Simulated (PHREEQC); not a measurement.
Part of a PHREEQC output (ion-association model, wateq4f.dat) (species under 1e-09 mol/kgw left out):

```
Initial solution 1.

-----------------------------Solution composition------------------------------

	Elements           Molality       Moles

	C(4)              5.000e-02   5.000e-02
	K                 9.700e-02   9.700e-02

----------------------------Description of solution----------------------------

                                       pH  =  10.656      Charge balance
                                       pe  =   4.000
                        Activity of water  =   0.997
                 Ionic strength (mol/kgw)  =   1.407e-01
                       Mass of water (kg)  =   1.000e+00
                 Total alkalinity (eq/kg)  =   9.700e-02
                       Total CO2 (mol/kg)  =   5.000e-02
                       Temperature (°C)  =  50.00
                  Electrical balance (eq)  =   2.204e-14
 Percent error, 100*(Cat-|An|)/(Cat+|An|)  =   0.00
                               Iterations  =   9
                                  Total H  = 1.110220e+02
                                  Total O  = 5.565952e+01

----------------------------Distribution of species----------------------------

                                               Log       Log       Log    mole V
   Species          Molality    Activity  Molality  Activity     Gamma  cm³/mol

   OH-             3.305e-03   2.397e-03    -2.481    -2.620    -0.140     (0)
   H2O             5.551e+01   9.974e-01     1.744    -0.001     0.000     18.23
C(4)          5.000e-02
   CO3-2           4.370e-02   1.450e-02    -1.360    -1.839    -0.479     (0)
   HCO3-           6.304e-03   4.785e-03    -2.200    -2.320    -0.120     (0)
   CO2             1.981e-07   2.046e-07    -6.703    -6.689     0.014     (0)
K             9.700e-02
   K+              9.700e-02   7.068e-02    -1.013    -1.151    -0.137     (0)

------------------------------Saturation indices-------------------------------

  Phase               SI** log IAP   log K(323 K,   1 atm)

  CO2(g)           -4.98     -6.69   -1.71  CO2
  H2(g)           -29.31    -32.56   -3.25  H2
  H2O(g)           -0.91     -0.00    0.91  H2O
  O2(g)           -16.79    -19.82   -3.03  O2

**For a gas, SI = log10(fugacity). Fugacity = pressure * phi / 1 atm.
  For ideal gases, phi = 1.
```

What share of the C does its main species hold, and what mean charge does dissolved C carry?

CO3-2 holds 87 % of the C; over all its species the charge per C is -1.87.

Precipitation was switched off in this run. Species that the database lacks are ignored. At this temperature some constants are extrapolated from 25 °C, and those without enthalpy data are left unchanged. Rows of some solids may be left out of the saturation table. The pe isn't typed and stays at its default of 4, so the indices of metals, sulfur and redox gases mean little. Solids whose constants lack an enthalpy keep their 25 °C log K in the table.
